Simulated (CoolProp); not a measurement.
The fluid at 293.15 K and 0.00906 MPa expands adiabatically to 0.0014 MPa with isentropic efficiency 0.9. The same conditions are run with several fluids, on thermodynamics alone (safety and materials aside).

Model: reference Helmholtz-energy equation of state of each fluid (methanol: de Reuck 1993; R1234ze(E): Thol 2016; CF4 (R14): Platzer 1990; dimethyl ether: Wu 2011; isobutane: Bücker 2006), in CoolProp. The equations of Platzer and Polt are older, rougher fits.

```csv
fluid,work (kJ/kg),final temperature (K),final phase,final density (kg/m³)
methanol,114,257.4,"two-phase, vapour fraction 0.946",0.0224
R1234ze(E),33.1,253.3,gas,0.0759
CF4 (R14),40.7,229.1,gas,0.0647
dimethyl ether,78.6,234.1,gas,0.0332
isobutane,64.7,251.1,gas,0.0390
```
